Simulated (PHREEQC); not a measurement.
PHREEQC input (ion-association model, wateq4f.dat):

```
SOLUTION 1
  temp 25
  units mol/kgw
  pH 7 charge
  Se(6) 0.083
  Na 0.166
  Cl 0.00751
  Fe(3) 0.00027
END
```

Output (species under 1e-12 mol/kgw left out):

```
Initial solution 1.

-----------------------------Solution composition------------------------------

	Elements           Molality       Moles

	Cl                7.510e-03   7.510e-03
	Fe(3)             2.700e-04   2.700e-04
	Na                1.660e-01   1.660e-01
	Se(6)             8.300e-02   8.300e-02

----------------------------Description of solution----------------------------

                                       pH  =   2.600      Charge balance
                                       pe  =   4.000
                        Activity of water  =   0.996
                 Ionic strength (mol/kgw)  =   2.497e-01
                       Mass of water (kg)  =   1.000e+00
                 Total alkalinity (eq/kg)  =  -7.240e-03
                       Temperature (°C)  =  25.00
                  Electrical balance (eq)  =   0.000e+00
 Percent error, 100*(Cat-|An|)/(Cat+|An|)  =   0.00
                               Iterations  =  11
                                  Total H  = 1.110194e+02
                                  Total O  = 5.583837e+01

----------------------------Distribution of species----------------------------

                                               Log       Log       Log    mole V
   Species          Molality    Activity  Molality  Activity     Gamma  cm³/mol

   H+              3.184e-03   2.512e-03    -2.497    -2.600    -0.103      0.00
   OH-             5.759e-12   3.967e-12   -11.240   -11.402    -0.162     (0)
   H2O             5.551e+01   9.956e-01     1.744    -0.002     0.000     18.07
Cl            7.510e-03
   Cl-             7.502e-03   5.213e-03    -2.125    -2.283    -0.158     (0)
   FeCl+2          7.954e-06   2.191e-06    -5.099    -5.659    -0.560     (0)
   FeCl2+          6.910e-08   5.102e-08    -7.161    -7.292    -0.132     (0)
   FeCl3           2.511e-11   2.660e-11   -10.600   -10.575     0.025     (0)
Fe(3)         2.700e-04
   FeOH+2          1.293e-04   3.562e-05    -3.888    -4.448    -0.560     (0)
   Fe+3            1.174e-04   1.392e-05    -3.930    -4.856    -0.926     (0)
   FeCl+2          7.954e-06   2.191e-06    -5.099    -5.659    -0.560     (0)
   Fe(OH)2+        6.379e-06   4.674e-06    -5.195    -5.330    -0.135     (0)
   Fe2(OH)2+4      4.376e-06   3.414e-08    -5.359    -7.467    -2.108     (0)
   FeCl2+          6.910e-08   5.102e-08    -7.161    -7.292    -0.132     (0)
   Fe3(OH)4+5      6.551e-08   3.334e-11    -7.184   -10.477    -3.293     (0)
   Fe(OH)3         2.253e-10   2.386e-10    -9.647    -9.622     0.025     (0)
   FeCl3           2.511e-11   2.660e-11   -10.600   -10.575     0.025     (0)
Na            1.660e-01
   Na+             1.660e-01   1.216e-01    -0.780    -0.915    -0.135     (0)
Se(6)         8.300e-02
   SeO4-2          7.933e-02   2.358e-02    -1.101    -1.627    -0.527     (0)
   HSeO4-          3.667e-03   2.708e-03    -2.436    -2.567    -0.132     (0)

------------------------------Saturation indices-------------------------------

  Phase               SI** log IAP   log K(298 K,   1 atm)

  Fe(OH)2.7Cl.3     4.51      1.47   -3.04  Fe(OH)2.7Cl0.3
  Fe(OH)3(a)       -1.95      2.94    4.89  Fe(OH)3
  Goethite          3.94      2.94   -1.00  FeOOH
  H2(g)           -13.20    -16.35   -3.15  H2
  H2O(g)           -1.51     -0.00    1.51  H2O
  Halite           -4.78     -3.20    1.58  NaCl
  Hematite          9.89      5.88   -4.01  Fe2O3
  Maghemite        -0.50      5.88    6.39  Fe2O3
  O2(g)           -56.79    -59.68   -2.89  O2

**For a gas, SI = log10(fugacity). Fugacity = pressure * phi / 1 atm.
  For ideal gases, phi = 1.
```

This is a speciation only: nothing precipitates in the calculation. Examples of supersaturated solids here: Hematite (slow to form), Goethite (slow to form). Others may be too. Rows of some solids may be left out of the saturation table. The pe isn't typed and stays at its default of 4, so the indices of metals, sulfur and redox gases mean little.
